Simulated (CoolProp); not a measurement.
A single-stage vapour-compression cycle with the fluid: evaporating at 252.15 K (dew point), condensing at 290.15 K (bubble point), superheat 0 K, subcooling 8 K, compressor efficiency 0.6, no pressure losses. The same conditions are run with several fluids, on thermodynamics alone (safety and materials aside).

Values from CoolProp's reference Helmholtz-energy equation of state of each fluid (R1123: Akasaka 2020; n-perfluoropentane: Gao 2022; trans-2-butene: Lemmon 2005; ammonia: Gao 2020; R13: Platzer 1990; sulfur dioxide: Gao 2016). The equations of Platzer and Polt are older, rougher fits.

```
fluid               cooling COP  pressure ratio  discharge temperature (K)  refrigerating effect (kJ/kg)  volumetric capacity (kJ/m³)
------------------  -----------  --------------  -------------------------  ----------------------------  ---------------------------
R1123                      3.38            3.12                      317.4                           150                         3690
n-perfluoropentane         3.43            6.25                      290.2                          74.5                          104
trans-2-butene             3.69            4.46                      318.9                           359                          397
ammonia                    3.51            4.28                      408.7                          1190                         1840
R13                        2.92            2.68                      311.8                          76.2                         5350
sulfur dioxide             3.54            4.92                      410.5                           358                          675
```

The compression ends wet for: n-perfluoropentane.
